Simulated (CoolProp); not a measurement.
The fluid at 419.21 K and 0.243 MPa expands adiabatically to 0.0166 MPa with isentropic efficiency 0.9. The same conditions are run with several fluids, on thermodynamics alone (safety and materials aside).

Model: reference Helmholtz-energy equation of state of each fluid (n-hexane: Thol 2019; propane: Lemmon 2009; R1123: Akasaka 2020; sulfur dioxide: Gao 2016; fluoroethane (R161): Wu 2012), in CoolProp.

| fluid | work (kJ/kg) | final temperature (K) | final density (kg/m³) |
|---|---|---|---|
| n-hexane | 89.5 | 373.2 | 0.464 |
| propane | 168 | 334.5 | 0.264 |
| R1123 | 89.0 | 324.9 | 0.505 |
| sulfur dioxide | 101 | 260.4 | 0.493 |
| fluoroethane (R161) | 149 | 314.2 | 0.306 |
